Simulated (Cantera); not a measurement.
Cantera run:

```python
import numpy as np
import cantera as ct

gas_names = """
    NO N2 N
""".split()
cond_names = """
    Ti3O5(a) Ti3O5(b) Ti3O5(L) Ti4O7(s) Ti4O7(L) TiN(s) TiN(L)
""".split()


def load(file, names, dense=False):
    # The tables refer to 1 bar. Condensed volumes are neglected.
    table = {s.name: s for s in ct.Species.list_from_file(file)}
    out = []
    for n in names:
        d = dict(table[n].input_data)
        d["thermo"] = dict(d["thermo"], **{"reference-pressure": 1e5})
        if dense:
            d["equation-of-state"] = {"model": "constant-volume", "density": "1e6 g/cm^3"}
        out.append(ct.Species.from_dict(d))
    return out


species = {s.name: s for s in load("nasa_gas.yaml", gas_names) + load("nasa_condensed.yaml", cond_names)}
# Each term lists the table entries of one substance; the one whose range holds T is used.
reactions = {
    '2 NO(g) + 8 Ti3O5 = 6 Ti4O7 + N2(g)':
        [(-2, ['NO']), (-8, ['Ti3O5(a)', 'Ti3O5(b)', 'Ti3O5(L)']), (6, ['Ti4O7(s)', 'Ti4O7(L)']), (1, ['N2'])],
    '7 NO(g) + 4 TiN = Ti4O7 + 11 N(g)':
        [(-7, ['NO']), (-4, ['TiN(s)', 'TiN(L)']), (1, ['Ti4O7(s)', 'Ti4O7(L)']), (11, ['N'])],
}


def pick(names, T):
    return next(species[n] for n in names if species[n].thermo.min_temp <= T <= species[n].thermo.max_temp)


results = []
for label, terms in reactions.items():
    print(label)
    print("     T/K   dH/kJ  dS/(J/K)   dG/kJ   log10 K")
    for T in [1450, 1550, 1650, 1750, 1850, 1950, 2050, 2150, 2250, 2350, 2450]:
        used = [(nu, pick(names, T)) for nu, names in terms]
        dH = sum(nu * s.thermo.h(T) for nu, s in used) / 1e6
        dS = sum(nu * s.thermo.s(T) for nu, s in used) / 1e3
        dG = dH - T * dS / 1e3
        logK = -dG * 1e6 / (ct.gas_constant * T * np.log(10))
        results.append((label, T, dH, dS, dG, logK, [s.name for _, s in used]))
        print(f"{T:8g} {dH:8.1f} {dS:8.1f} {dG:8.1f} {logK:8.2f}")
```

Result:

```
2 NO(g) + 8 Ti3O5 = 6 Ti4O7 + N2(g)
     T/K   dH/kJ  dS/(J/K)   dG/kJ   log10 K
    1450  -1003.7   -262.7   -622.8    22.43
    1550  -1009.9   -266.8   -596.3    20.10
    1650  -1018.9   -272.5   -569.4    18.02
    1750  -1030.8   -279.4   -541.8    16.17
    1850  -1045.5   -287.6   -513.4    14.50
    1950  -1063.3   -297.0   -484.2    12.97
    2050    302.0    403.1   -524.3    13.36
    2150  -1067.4   -265.0   -497.7    12.09
    2250  -1064.5   -263.6   -471.3    10.94
    2350  -1061.6   -262.4   -445.0     9.89
    2450  -1058.7   -261.2   -418.8     8.93
7 NO(g) + 4 TiN = Ti4O7 + 11 N(g)
     T/K   dH/kJ  dS/(J/K)   dG/kJ   log10 K
    1450   2596.8    416.3   1993.2   -71.80
    1550   2603.0    420.4   1951.3   -65.76
    1650   2608.9    424.1   1909.1   -60.44
    1750   2614.5    427.4   1866.5   -55.71
    1850   2619.7    430.3   1823.7   -51.49
    1950   2624.6    432.9   1780.5   -47.69
    2050   2860.2    553.6   1725.4   -43.96
    2150   2869.4    557.9   1669.8   -40.57
    2250   2878.1    561.9   1613.8   -37.46
    2350   2886.3    565.5   1557.4   -34.62
    2450   2894.2    568.8   1500.7   -31.99
```

Standard-state values (1 bar) from the NASA 1993 polynomials, evaluated with Cantera. TiN: taken at fixed stoichiometry. Condensed species are held in their standard states even where they would react or evaporate.
